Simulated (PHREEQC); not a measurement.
Solution (25 °C): 0.041 mol/kgw KHSO4 and 0.00027 mol/kgw BaBr2. Closed to the air; pH follows from the charge balance.

Model: ion-association model, wateq4f.dat, run in PHREEQC.

```json
{
  "pH": "1.73",
  "ionic_strength": "0.0818 mol/kgw",
  "total_alkalinity": "-41.0 meq/kg"
}
```

```tsv
species	molality	activity	log γ
K+	0.0389	0.0303	-0.109
H+	0.0225	0.0187	-0.079
SO4-2	0.0202	0.00803	-0.400
HSO4-	0.0185	0.0146	-0.103
KSO4-	0.00213	0.00171	-0.097
Br-	0.000540	0.000428	-0.101
BaSO4	0.000166	0.000169	0.008
```

No solid was allowed to form. Saturation is exceeded, for instance for Barite; the values hold only as long as no solid forms. Complexes and solids missing from the database can't appear.
